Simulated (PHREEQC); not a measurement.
Part of a PHREEQC output (ion-association model, wateq4f.dat) (species under 1e-09 mol/kgw left out):

```
Initial solution 1.

-----------------------------Solution composition------------------------------

	Elements           Molality       Moles

	Al                4.387e-04   4.387e-04
	Ca                1.019e-03   1.019e-03
	Cl                2.829e-03   2.829e-03
	Cu(2)             1.397e-04   1.397e-04
	K                 5.284e-04   5.284e-04
	Mg                1.543e-02   1.543e-02
	N(5)              9.609e-05   9.609e-05
	Na                6.602e-03   6.602e-03  Charge balance
	O(0)              1.398e-05   1.398e-05
	S(6)              2.433e-02   2.433e-02
	Zn                4.220e-06   4.220e-06

----------------------------Description of solution----------------------------

                                       pH  =   2.280
                                       pe  =   8.300
                        Activity of water  =   0.999
                 Ionic strength (mol/kgw)  =   5.764e-02
                       Mass of water (kg)  =   1.000e+00
                 Total alkalinity (eq/kg)  =  -9.950e-03
                       Temperature (°C)  =  25.00
                  Electrical balance (eq)  =   8.181e-16
 Percent error, 100*(Cat-|An|)/(Cat+|An|)  =   0.00
                               Iterations  =   9
                                  Total H  = 1.110224e+02
                                  Total O  = 5.560383e+01

---------------------------------Redox couples---------------------------------

	Redox couple             pe  Eh (volts)

	O(-2)/O(0)          17.9527      1.0620

----------------------------Distribution of species----------------------------

                                               Log       Log       Log    mole V
   Species          Molality    Activity  Molality  Activity     Gamma  cm³/mol

   H+              6.189e-03   5.248e-03    -2.208    -2.280    -0.072      0.00
   H2O             5.551e+01   9.991e-01     1.744    -0.000     0.000     18.07
Al            4.387e-04
   AlSO4+          3.180e-04   2.582e-04    -3.498    -3.588    -0.090     (0)
   Al+3            6.039e-05   1.369e-05    -4.219    -4.864    -0.645     (0)
   Al(SO4)2-       5.998e-05   4.871e-05    -4.222    -4.312    -0.090     (0)
   AlHSO4+2        2.751e-07   1.202e-07    -6.561    -6.920    -0.360     (0)
   AlOH+2          5.710e-08   2.589e-08    -7.243    -7.587    -0.344     (0)
Ca            1.019e-03
   Ca+2            6.550e-04   2.982e-04    -3.184    -3.526    -0.342     (0)
   CaSO4           3.502e-04   3.548e-04    -3.456    -3.450     0.006     (0)
   CaHSO4+         1.342e-05   1.091e-05    -4.872    -4.962    -0.090     (0)
Cl            2.829e-03
   Cl-             2.829e-03   2.273e-03    -2.548    -2.643    -0.095     (0)
   CuCl+           3.151e-07   2.543e-07    -6.502    -6.595    -0.093     (0)
   ZnCl+           8.660e-09   6.989e-09    -8.062    -8.156    -0.093     (0)
Cu(2)         1.397e-04
   Cu+2            8.941e-05   4.158e-05    -4.049    -4.381    -0.332     (0)
   CuSO4           4.997e-05   5.064e-05    -4.301    -4.296     0.006     (0)
   CuCl+           3.151e-07   2.543e-07    -6.502    -6.595    -0.093     (0)
K             5.284e-04
   K+              5.076e-04   4.078e-04    -3.294    -3.390    -0.095     (0)
   KSO4-           2.083e-05   1.709e-05    -4.681    -4.767    -0.086     (0)
Mg            1.543e-02
   Mg+2            9.379e-03   4.386e-03    -2.028    -2.358    -0.330     (0)
   MgSO4           6.052e-03   6.132e-03    -2.218    -2.212     0.006     (0)
N(5)          9.609e-05
   NO3-            9.609e-05   7.650e-05    -4.017    -4.116    -0.099     (0)
Na            6.602e-03
   Na+             6.412e-03   5.227e-03    -2.193    -2.282    -0.089     (0)
   NaSO4-          1.904e-04   1.562e-04    -3.720    -3.806    -0.086     (0)
O(0)          1.398e-05
   O2              6.990e-06   7.083e-06    -5.156    -5.150     0.006     (0)
S(6)          2.433e-02
   SO4-2           1.346e-02   5.965e-03    -1.871    -2.224    -0.354     (0)
   MgSO4           6.052e-03   6.132e-03    -2.218    -2.212     0.006     (0)
   HSO4-           3.748e-03   3.043e-03    -2.426    -2.517    -0.090     (0)
   CaSO4           3.502e-04   3.548e-04    -3.456    -3.450     0.006     (0)
   AlSO4+          3.180e-04   2.582e-04    -3.498    -3.588    -0.090     (0)
   NaSO4-          1.904e-04   1.562e-04    -3.720    -3.806    -0.086     (0)
   Al(SO4)2-       5.998e-05   4.871e-05    -4.222    -4.312    -0.090     (0)
   CuSO4           4.997e-05   5.064e-05    -4.301    -4.296     0.006     (0)
   KSO4-           2.083e-05   1.709e-05    -4.681    -4.767    -0.086     (0)
   CaHSO4+         1.342e-05   1.091e-05    -4.872    -4.962    -0.090     (0)
   ZnSO4           1.577e-06   1.598e-06    -5.802    -5.796     0.006     (0)
   AlHSO4+2        2.751e-07   1.202e-07    -6.561    -6.920    -0.360     (0)
   Zn(SO4)2-2      1.773e-07   7.746e-08    -6.751    -7.111    -0.360     (0)
Zn            4.220e-06
   Zn+2            2.457e-06   1.143e-06    -5.610    -5.942    -0.332     (0)
   ZnSO4           1.577e-06   1.598e-06    -5.802    -5.796     0.006     (0)
   Zn(SO4)2-2      1.773e-07   7.746e-08    -6.751    -7.111    -0.360     (0)
   ZnCl+           8.660e-09   6.989e-09    -8.062    -8.156    -0.093     (0)

------------------------------Saturation indices-------------------------------

  Phase               SI** log IAP   log K(298 K,   1 atm)

  Al(OH)3(a)       -8.82      1.98   10.80  Al(OH)3
  AlumK            -7.54    -12.71   -5.17  KAl(SO4)2:12H2O
  Alunite          -7.35     -8.75   -1.40  KAl3(SO4)2(OH)6
  Antlerite       -14.54     -6.25    8.29  Cu3(OH)4SO4
  Atacamite       -11.91     -4.57    7.34  Cu2(OH)3Cl
  Basaluminite    -21.58      1.12   22.70  Al4(OH)10SO4
  Bianchite        -6.40     -8.17   -1.76  ZnSO4:6H2O
  Boehmite         -6.61      1.98    8.58  AlOOH
  Brochantite     -21.41     -6.07   15.34  Cu4(OH)6SO4
  Brucite         -14.64      2.20   16.84  Mg(OH)2
  Chalcanthite     -3.97     -6.61   -2.64  CuSO4:5H2O
  Cu(OH)2          -8.46      0.18    8.64  Cu(OH)2
  Cu2(OH)3NO3     -15.28     -6.04    9.24  Cu2(OH)3NO3
  CuOCuSO4        -17.96     -6.43   11.53  CuO:CuSO4
  CuSO4            -9.62     -6.61    3.01  CuSO4
  Diaspore         -4.90      1.98    6.88  AlOOH
  Epsomite         -2.44     -4.58   -2.14  MgSO4:7H2O
  Gibbsite         -6.13      1.98    8.11  Al(OH)3
  Goslarite        -6.21     -8.17   -1.96  ZnSO4:7H2O
  Gypsum           -1.17     -5.75   -4.58  CaSO4:2H2O
  H2(g)           -21.16    -24.31   -3.15  H2
  H2O(g)           -1.51     -0.00    1.51  H2O
  Halite           -6.51     -4.93    1.58  NaCl
  Jurbanite        -1.58     -4.81   -3.23  AlOHSO4
  Langite         -22.86     -6.07   16.79  Cu4(OH)6SO4:H2O
  Melanothallite  -13.40     -9.67    3.73  CuCl2
  Mirabilite       -5.68     -6.79   -1.11  Na2SO4:10H2O
  O2(g)            -2.26     -5.15   -2.89  O2
  Portlandite     -21.77      1.03   22.80  Ca(OH)2
  Tenorite         -7.44      0.18    7.62  CuO
  Thenardite       -6.61     -6.79   -0.18  Na2SO4
  Zincite(c)      -12.52     -1.38   11.14  ZnO
  Zincosite       -11.18     -8.17    3.01  ZnSO4
  Zn(NO3)2:6H2O   -17.62    -14.18    3.44  Zn(NO3)2:6H2O
  Zn(OH)2-a       -13.83     -1.38   12.45  Zn(OH)2
  Zn(OH)2-b       -13.13     -1.38   11.75  Zn(OH)2
  Zn(OH)2-c       -13.58     -1.38   12.20  Zn(OH)2
  Zn(OH)2-e       -12.88     -1.38   11.50  Zn(OH)2
  Zn(OH)2-g       -13.09     -1.38   11.71  Zn(OH)2
  Zn2(OH)2SO4     -17.05     -9.55    7.50  Zn2(OH)2SO4
  Zn2(OH)3Cl      -22.89     -7.69   15.20  Zn2(OH)3Cl
  Zn3O(SO4)2      -36.74    -17.72   19.02  ZnO:2ZnSO4
  Zn4(OH)6SO4     -40.71    -12.31   28.40  Zn4(OH)6SO4
  Zn5(OH)8Cl2     -55.26    -16.76   38.50  Zn5(OH)8Cl2
  ZnCl2           -18.26    -11.23    7.03  ZnCl2
  ZnMetal         -48.30    -22.54   25.76  Zn
  ZnO(a)          -12.69     -1.38   11.31  ZnO
  ZnSO4:H2O        -7.60     -8.17   -0.57  ZnSO4:H2O

**For a gas, SI = log10(fugacity). Fugacity = pressure * phi / 1 atm.
  For ideal gases, phi = 1.
```

### Question
What share of the Cu does its main species hold, and what mean charge does dissolved Cu carry?

### Answer
Cu+2 holds 64 % of the Cu; over all its species the charge per Cu is 1.28.

Precipitation was switched off in this run. Species that the database lacks are ignored. Rows of some solids may be left out of the saturation table.
